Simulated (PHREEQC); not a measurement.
Synthetic water in mg/L, 25 °C, pH 6.96, pe 9.7:

| constituent | mg/L |
|---|---|
| Na | 0.0147 |
| K | 0.00713 |
| Ca | 0.0212 |
| Mg | 0.0117 |
| Cl | 0.0162 |
| S(6) as SO4 | 0.0105 |
| Alkalinity as HCO3 | 0.129 |
| Ba | 0.000695 |
| Ni | 9.26e-05 |
| Sr | 0.00508 |

Valence states are taken as typed.

Computed with PHREEQC (ion-association model, wateq4f.dat).

Q: Give the saturation index SI = log(IAP/K) of Ni(OH)2 (Ni(OH)2), Barite (BaSO4), before anything precipitates. Which could form?

A: Ni(OH)2 -5.69; Barite -5.30. All of them are undersaturated. (pH 6.96.)

A positive SI says that a solid can form, not how fast.
